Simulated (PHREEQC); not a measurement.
Consider water at 25 °C and 10 atm with 0.00186 mol TMAH and 0.000162 mol H4SiO4 per kg of water. Closed to the air; pH follows from the charge balance.

Equilibrium calculation in PHREEQC: ion-association model, phreeqc.dat.

Task: Give the saturation index SI = log(IAP/K) of SiO2(a) (SiO2), Quartz (SiO2), Chalcedony (SiO2), before anything precipitates. Which could form?

Result: SiO2(a) -2.49; Quartz -1.23; Chalcedony -1.66. All of them are undersaturated. (pH 11.20.)

(CH3)4N+ isn't in the database: it is added as a free cation with an ion size of 4 Å.
